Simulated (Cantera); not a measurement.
**Reactions in the system F-Na-S**

Standard-state values (1 bar) from the NASA 1993 polynomials, evaluated with Cantera. Values are per mole of reaction as written; species without (g) are pure solids or liquids, kept so even where they would boil at 1 bar.

2 Na + SF6(g) = Na2S + 3 F2(g)

| T (K) | ΔH° (kJ) | ΔS° (J/K) | ΔG° (kJ) | log10 K |
|---|---|---|---|---|
| 698 | 850.0 | 299.5 | 640.9 | -47.96 |
| 798 | 849.6 | 299.0 | 611.0 | -39.99 |
| 898 | 849.3 | 298.6 | 581.1 | -33.80 |
| 998 | 848.9 | 298.3 | 551.3 | -28.85 |
| 1098 | 849.2 | 298.5 | 521.4 | -24.81 |
| 1198 | 852.7 | 301.5 | 491.5 | -21.43 |
| 1298 | 861.7 | 308.7 | 461.0 | -18.55 |
| 1398 | 865.8 | 311.8 | 430.0 | -16.06 |
